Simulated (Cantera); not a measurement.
Ignition delay

Mixture: C2H4 : O2 : N2 = 1 : 1.88 : 7.05 (molar parts), equivalence ratio 1.6, at 825 Torr, adiabatic and at constant pressure. Ignition delay is the time to a rise of 400 K.

Detailed kinetics in Cantera: GRI-Mech 3.0 (53 species, 325 reactions). GRI-Mech 3.0 was tuned for natural gas; its chemistry of ethylene as a main component is partial and can be far from experiment.

```
T0 (K)  delay (ms)
------  ----------
1275         0.131
1375        0.0515
1475        0.0292
1575        0.0193
1675        0.0139
1775        0.0105
1875       0.00821
```

```json
{
 "apparent activation energy between 1675 and 1875 K": "68 kJ/mol"
}
```
